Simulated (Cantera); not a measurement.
Feed: 1 mol CCl4, 0.0098 mol Si, 0.029 mol CH4, at 2302 °C and 75.0 Torr.

These are equilibrium values from Cantera (NASA tables, ideal gas, pure condensed phases), not measurements of a reactor. Candidate condensed phases: C, C6H6, C7H8, C8H18, Si, SiC; 109 gas species. The tables' values for SiCl3, SiCl are old estimates; treat these amounts as uncertain. The numbers say what is thermodynamically allowed, not how fast it happens.

Base state: Cl 0.963, HCl 0.0290, Cl2 0.00553, SiCl2 0.00202, SiCl3 0.000390, H 0.000254, C2Cl2 6.14e-5, SiCl4 4.38e-5 (mole fractions); condensed: C(graphite).

What changes in the equilibrium state with this change: Si from 0.0098 to 0.24 mol?


```tsv
species	before	after
Cl	0.963	0.899
SiCl2	0.00202	0.0538
HCl	0.0290	0.0310
SiCl3	0.000390	0.00969
Si	7.62e-7	2.32e-5
SiCl	1.03e-5	0.000294
SiCl4	4.38e-5	0.00102
H	0.000254	0.000291
C2Cl2	6.14e-5	5.35e-5
C(graphite), mol	1.03	1.03
```

What changes in the equilibrium state with this change: Si from 0.0098 to 0.018 mol?


```tsv
species	before	after
Cl	0.963	0.961
HCl	0.0290	0.0290
Cl2	0.00553	0.00550
SiCl2	0.00202	0.00373
SiCl3	0.000390	0.000718
SiCl	1.03e-5	1.91e-5
SiCl4	4.38e-5	8.04e-5
C(graphite), mol	1.03	1.03
```

What changes in the equilibrium state with this change: temperature from 2302 °C to 2577 °C?


| species | before | after |
|---|---|---|
| Cl | 0.963 | 0.966 |
| HCl | 0.0290 | 0.0271 |
| SiCl2 | 0.00202 | 0.00219 |
| Cl2 | 0.00553 | 0.00175 |
| SiC2 | 2.43e-7 | 2.68e-5 |
| Si | 7.62e-7 | 4.32e-5 |
| C2 | 1.44e-6 | 5.70e-5 |
| C3 | 1.54e-5 | 0.000578 |
| C(graphite), mol | 1.03 | 1.02 |
The tables' values for SiCl, SiCl3, CCl are old estimates; treat these amounts as uncertain.
